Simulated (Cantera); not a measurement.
Mixture: 5.81 % C₂H₄, 19.8 % O₂, 74.4 % N₂, equivalence ratio 0.88, at 3530 Torr, adiabatic and at constant volume. Ignition delay is the time to a rise of 400 K.

Model: GRI-Mech 3.0 (53 species, 325 reactions), integrated in Cantera. GRI-Mech 3.0 was tuned for natural gas; its chemistry of ethylene as a main component is partial and can be far from experiment. Where the delays flatten at high temperature, the 400 K rule measures the pace of heat release, not the induction time.

Question: Predict: delay at 1300 K; delay at 1450 K; delay at 1600 K; delay at 1750 K; apparent activation energy between 1675 and 1825 K.

Answer: 
```json
{
 "delay at 1300 K": "70.9 µs",
 "delay at 1450 K": "11.9 µs",
 "delay at 1600 K": "5.35 µs",
 "delay at 1750 K": "3.12 µs",
 "apparent activation energy between 1675 and 1825 K": "79 kJ/mol"
}
```
